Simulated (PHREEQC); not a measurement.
PHREEQC input (Pitzer model, pitzer.dat):

```
SOLUTION 1
  temp 15
  units mol/kgw
  pH 7 charge
  Cl 3.2
  S(6) 0.16
  Mg 0.16
END
```

Output (species under 1e-08 mol/kgw left out):

```
Initial solution 1.

-----------------------------Solution composition------------------------------

	Elements           Molality       Moles

	Cl                3.200e+00   3.200e+00
	Mg                1.600e-01   1.600e-01
	S(6)              1.600e-01   1.600e-01

----------------------------Description of solution----------------------------

                                       pH  =  -1.093      Charge balance
                                       pe  =   4.000
    Specific Conductance (µS/cm,  15°C)  = 451405
                        Density (g/cm³)  =   1.06619
                               Volume (L)  =   1.06542
                        Activity of water  =   0.844
                 Ionic strength (mol/kgw)  =   3.607e+00
                       Mass of water (kg)  =   1.000e+00
                 Total alkalinity (eq/kg)  =  -3.200e+00
                       Temperature (°C)  =  15.00
                  Electrical balance (eq)  =   1.196e-11
 Percent error, 100*(Cat-|An|)/(Cat+|An|)  =   0.00
                               Iterations  =  24
                         Gamma iterations  =   6
                      Osmotic coefficient  =   1.42146
                         Density of water  =   0.99910
                                  Total H  = 1.142124e+02
                                  Total O  = 5.614622e+01

----------------------------Distribution of species----------------------------

                                                    MacInnes  MacInnes
                                MacInnes       Log       Log       Log    mole V
   Species          Molality    Activity  Molality  Activity     Gamma  cm³/mol

   H+              3.083e+00   1.239e+01     0.489     1.093     0.604      0.00
   H2O             5.551e+01   8.444e-01     1.744    -0.073     0.000     18.03
Cl            3.200e+00
   Cl-             3.200e+00   1.791e+00     0.505     0.253    -0.252     19.30
Mg            1.600e-01
   Mg+2            1.600e-01   7.490e-01    -0.796    -0.126     0.670    -18.66
S(6)          1.600e-01
   HSO4-           1.165e-01   1.052e-01    -0.934    -0.978    -0.044     40.88
   SO4-2           4.348e-02   1.171e-04    -1.362    -3.931    -2.570     22.54

------------------------------Saturation indices-------------------------------

  Phase               SI** log IAP   log K(288 K,   1 atm)

  Bischofite       -4.78     -0.06    4.72  MgCl2:6H2O
  Brucite         -20.14    -31.14  -11.00  Mg(OH)2
  Epsomite         -2.65     -4.57   -1.93  MgSO4:7H2O
  H2O(g)           -1.84     -0.07    1.77  H2O
  Hexahydrite      -2.96     -4.50   -1.54  MgSO4:6H2O
  Kieserite        -4.02     -4.13   -0.11  MgSO4:H2O
  Leonhardite      -3.46     -4.35   -0.89  MgSO4:4H2O
  MgCl2_2H2O      -15.18      0.23   15.42  MgCl2:2H2O
  MgCl2_4H2O       -7.09      0.09    7.18  MgCl2:4H2O
  Pentahydrite     -3.14     -4.42   -1.28  MgSO4:5H2O

**For a gas, SI = log10(fugacity). Fugacity = pressure * phi / 1 atm.
  For ideal gases, phi = 1.
```

This is a speciation only: nothing precipitates in the calculation. Species that the database lacks are ignored. In brines, pH and single-ion activities rest on the MacInnes convention. Rows of some solids may be left out of the saturation table. The pe isn't typed and stays at its default of 4, so the indices of metals, sulfur and redox gases mean little. Solids whose constants lack an enthalpy keep their 25 °C log K in the table.
